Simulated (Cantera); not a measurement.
Input (Python, Cantera) and output of one run.

```python
import numpy as np
import cantera as ct

gas_names = """
    C CCL CCL2 CCL3 CCL4 CH CHCL CHCL3 CH2 CH2CL2 CH3 CH3CL CH4 C2 C2CL2 C2CL4 C2CL6 C2H C2HCL
    C2H2,acetylene C2H2,vinylidene C2H3,vinyl C2H4 C2H5 C2H6 C3 C3H3,propargyl C3H4,allene C3H4,propyne
    C3H4,cyclo- C3H5,allyl C3H6,propylene C3H6,cyclo- C3H7,n-propyl C3H7,i-propyl C3H8 C4 C4H2
    C4H4,1,3-cyclo- C4H6,butadiene C4H6,2-butyne C4H6,cyclo- C4H8,1-butene C4H8,cis2-buten
    C4H8,tr2-butene C4H8,isobutene C4H8,cyclo- C4H9,n-butyl C4H9,i-butyl C4H9,s-butyl C4H9,t-butyl
    C4H10,isobutane C4H10,n-butane C5 C5H6,1,3cyclo- C5H8,cyclo- C5H10,1-pentene C5H10,cyclo-
    C5H11,pentyl C5H11,t-pentyl C5H12,n-pentane C5H12,i-pentane CH3C(CH3)2CH3 C6H2 C6H5,phenyl C6H6
    C6H10,cyclo- C6H12,1-hexene C6H12,cyclo- C6H13,n-hexyl C7H7,benzyl C7H8 C7H14,1-heptene
    C7H15,n-heptyl C7H16,n-heptane C8H8,styrene C8H10,ethylbenz C8H16,1-octene C8H17,n-octyl
    C8H18,isooctane C8H18,n-octane C9H19,n-nonyl C10H8,naphthale C10H21,n-decyl C12H9,o-bipheny
    C12H10,bipheny CL CL2 H HCL H2 Si SiC SiC2 SiC4H12 SiCL SiCL2 SiCL3 SiCL4 SiH SiHCL3 SiH2 SiH2CL2
    SiH3 SiH3CL SiH4 Si2 Si2C Si3
""".split()
cond_names = """
    C(gr) C6H6(L) C7H8(L) C8H18(L),n-octa Si(cr) Si(L) SiC(b)
""".split()


def load(file, names, dense=False):
    # The tables refer to 1 bar. Condensed volumes are neglected.
    table = {s.name: s for s in ct.Species.list_from_file(file)}
    out = []
    for n in names:
        d = dict(table[n].input_data)
        d["thermo"] = dict(d["thermo"], **{"reference-pressure": 1e5})
        if dense:
            d["equation-of-state"] = {"model": "constant-volume", "density": "1e6 g/cm^3"}
        out.append(ct.Species.from_dict(d))
    return out


gas = ct.Solution(thermo="ideal-gas", species=load("nasa_gas.yaml", gas_names))
cond = {s.name: ct.Solution(thermo="fixed-stoichiometry", species=[s], name=s.name)
        for s in load("nasa_condensed.yaml", cond_names, dense=True)}
atoms = {
    'CH3SiCl3': {'C': 1, 'H': 3, 'Si': 1, 'CL': 3},
    'C3H8': {'C': 3, 'H': 8},
    'H2': {'H': 2},
}
top_T = {'C(gr)': 4500, 'SiC(b)': 3050}  # K; cautious upper limits of use, not melting points


def equilibrate(T, P, feed):
    n = {}
    for name, mol in feed.items():
        for a, k in atoms[name].items():
            n[a] = n.get(a, 0.0) + k * mol
    gas.TPX = T, P, n
    mass = sum(n.values()) * gas.mean_molecular_weight
    gas.equilibrate("TP")
    valid = [c for c in cond.values() if c.min_temp <= T <= top_T.get(c.name, c.max_temp)]
    mix = ct.Mixture([(gas, mass / gas.mean_molecular_weight)] + [(c, 0.0) for c in valid])
    mix.T, mix.P = T, P
    mix.equilibrate("TP", solver="vcs", rtol=1e-11, max_steps=5000)
    return mix


results = []
feed = {'CH3SiCl3': 1, 'C3H8': 0.2, 'H2': 610}  # mol
T = 1325  # K
P = 2200  # Pa
mix = equilibrate(T, P, feed)
results.append((T, P, feed, dict(zip(mix.species_names, mix.species_moles))))
x = sorted(zip(gas.X, gas.species_names), reverse=True)
print(f"T = {T:g} K  P = {P:g} Pa  gas = {mix.phase_moles(0):.4g} mol")
print("   x: " + "  ".join(f"{s} {v:.3e}" for v, s in x if v > 0.0001))
print("   condensed (mol): " + ("  ".join(f"{mix.phase(i).name} {mix.phase_moles(i):.4g}"
      for i in range(1, mix.n_phases) if mix.phase_moles(i) > 1e-12) or "none"))
```

Output:

```
T = 1325 K  P = 2200 Pa  gas = 613.7 mol
   x: H2 9.950e-01  HCL 4.888e-03  CH4 1.462e-04
   condensed (mol): C(gr) 0.5093  SiC(b) 0.9999
```

Method: chemical equilibrium by Gibbs-energy minimisation in Cantera with the NASA 1993 tables (ideal gas, pure condensed phases). The feed counts by its element totals alone.
